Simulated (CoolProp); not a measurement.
The fluid at 377.49 K and 4.86 MPa is throttled through a valve to 1.49 MPa with no heat exchange. The same conditions are run with several fluids, on thermodynamics alone (safety and materials aside).

The numbers come from the reference Helmholtz-energy equation of state of each fluid (R11: Jacobsen 1992; R1336mzz(E): Akasaka 2023; isohexane: Lemmon 2006; diethyl ether: Thol 2014; octamethyltrisiloxane (MDM): Thol 2017) in CoolProp.

```
fluid                        temperature change (K)  final phase  final density (kg/m³)
---------------------------  ----------------------  -----------  ---------------------
R11                                            +0.2       liquid             (withheld)
R1336mzz(E)                                    -4.6   (withheld)             (withheld)
isohexane                                      +0.7       liquid                    571
diethyl ether                                  +0.2       liquid             (withheld)
octamethyltrisiloxane (MDM)              (withheld)       liquid             (withheld)
```

Question: Complete the blanks.

Answer: 
- R11, final density (kg/m³): 1270
- R1336mzz(E), final phase: two-phase, vapour fraction 0.033
- R1336mzz(E), final density (kg/m³): 811
- diethyl ether, final density (kg/m³): 605
- octamethyltrisiloxane (MDM), temperature change (K): +1.1
- octamethyltrisiloxane (MDM), final density (kg/m³): 735
